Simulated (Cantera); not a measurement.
**Adiabatic ignition**

An adiabatic, constant-pressure homogeneous reactor starts with 4.83 % C2H4, 23.7 % O2, 71.4 % N2, equivalence ratio 0.61, at 1498 K and 1350 Torr.

Cantera simulation using GRI-Mech 3.0 (53 species, 325 reactions); the numbers are that mechanism's predictions, not measurements. GRI-Mech 3.0 was tuned for natural gas; its chemistry of ethylene as a main component is partial and can be far from experiment.

```csv
t (s),T (K),x C2H4,x O2,x HCO,x CO,x N2O
8.00e-6,1498,0.0483,0.237,4.90e-8,2.85e-6,4.01e-12
1.86e-5,1687,0.0264,0.207,0.000147,0.0188,1.30e-8
4.33e-5,2450,<1e-12,0.0955,5.03e-8,0.0358,5.24e-7
0.000101,2658,<1e-12,0.0944,1.85e-8,0.0268,8.84e-7
0.000234,2741,<1e-12,0.0929,1.20e-8,0.0218,1.18e-6
0.000544,2742,<1e-12,0.0913,1.16e-8,0.0214,1.22e-6
0.00126,2735,<1e-12,0.0885,1.12e-8,0.0212,1.27e-6
0.00294,2729,<1e-12,0.0858,1.09e-8,0.0210,1.35e-6
0.00684,2727,<1e-12,0.0848,1.08e-8,0.0209,1.38e-6
0.0159,2726,<1e-12,0.0848,1.08e-8,0.0209,1.38e-6
0.0370,2726,<1e-12,0.0848,1.08e-8,0.0209,1.38e-6
0.0860,2726,<1e-12,0.0848,1.08e-8,0.0209,1.38e-6
0.200,2726,<1e-12,0.0848,1.08e-8,0.0209,1.38e-6
```
x: mole fraction; the columns are a selection and need not sum to one.

The time of steepest temperature rise comes out as 21.2 µs and the temperature at 0.200 s is 2726 K. The equilibrium temperature is 2726 K, the x(C2H4) at 0.200 s is <1e-12 (gas-phase equilibrium <1e-12) and the x(O2) at 0.200 s comes out as 0.0848 (gas-phase equilibrium 0.0848). The x(HCO) at 0.200 s is 1.08e-8 (gas-phase equilibrium 1.08e-8).
